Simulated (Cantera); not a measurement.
Feed: 1 mol SiC, 0.029 mol CO₂, a varied amount of N₂, at 1750 K and 0.0530 bar.

These are equilibrium values from Cantera (NASA tables, ideal gas, pure condensed phases), not measurements of a reactor. Candidate condensed phases: C, Si, SiC, SiO₂, Si₂N₂O, Si₃N₄; 34 gas species. Mutual solubility and eutectic melting of coexisting phases are not modelled. Kinetics and transport are ignored.

x: gas mole fraction; n: condensed amount in mol.

```csv
n(N₂) (mol),x N₂,x CO,x SiO,x Si,x SiN,x Si₂N,x Si₂C,n SiC(s),n Si₂N₂O(s)
1.5,0.967,0.0305,(withheld),2.26e-6,2.63e-7,3.57e-8,1.82e-8,0.982,0.00703
2.5,0.980,0.0183,(withheld),2.66e-6,3.13e-7,5.01e-8,2.15e-8,0.982,0.00603
4.2,0.987,0.0108,(withheld),3.17e-6,3.74e-7,7.11e-8,2.56e-8,0.983,0.00461
7.2,0.992,0.00617,(withheld),3.81e-6,4.50e-7,1.03e-7,3.08e-8,0.984,0.00252
12,0.995,0.00361,(withheld),4.49e-6,5.32e-7,1.43e-7,3.63e-8,0.985,0
21,0.997,0.00207,(withheld),4.49e-6,5.32e-7,1.43e-7,3.62e-8,0.985,0
35,0.998,0.00124,(withheld),4.48e-6,5.31e-7,1.43e-7,3.62e-8,0.985,0
60,0.999,0.000727,(withheld),4.46e-6,5.30e-7,1.42e-7,3.60e-8,0.985,0
```

Question: Some entries are withheld; supply them.

Answer: 
- 1.5, x SiO: 0.00256
- 2.5, x SiO: 0.00214
- 4.2, x SiO: 0.00178
- 7.2, x SiO: 0.00148
- 12, x SiO: 0.00120
- 21, x SiO: 0.000686
- 35, x SiO: 0.000411
- 60, x SiO: 0.000239
